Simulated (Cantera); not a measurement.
A perfectly stirred reactor is fed with 0.564 % C₂H₆, 0.564 % O₂, 98.9 % N₂, equivalence ratio 3.5, at 3.45 atm; it is held at 1373 K, and followed from long to short residence time.

Cantera simulation using GRI-Mech 3.0 (53 species, 325 reactions); the numbers are that mechanism's predictions, not measurements.

Q: Predict: x(C₂H₆) at τ = 0.680 s; x(O₂) at τ = 0.680 s; x(HCN) at τ = 0.680 s; x(CO₂) at τ = 0.680 s; x(C₂H₆) at τ = 41.0 ms; x(O₂) at τ = 41.0 ms; x(HCN) at τ = 41.0 ms; x(C₂H) at τ = 41.0 ms; x(CO₂) at τ = 41.0 ms.

A: 
```
Item                       Value
----------------------  --------
x(C₂H₆) at τ = 0.680 s   2.95e-5
x(O₂) at τ = 0.680 s    0.000240
x(HCN) at τ = 0.680 s    1.12e-7
x(CO₂) at τ = 0.680 s   0.000739
x(C₂H₆) at τ = 41.0 ms  0.000125
x(O₂) at τ = 41.0 ms    0.000760
x(HCN) at τ = 41.0 ms    1.97e-7
x(C₂H) at τ = 41.0 ms    1.38e-9
x(CO₂) at τ = 41.0 ms   0.000449
```
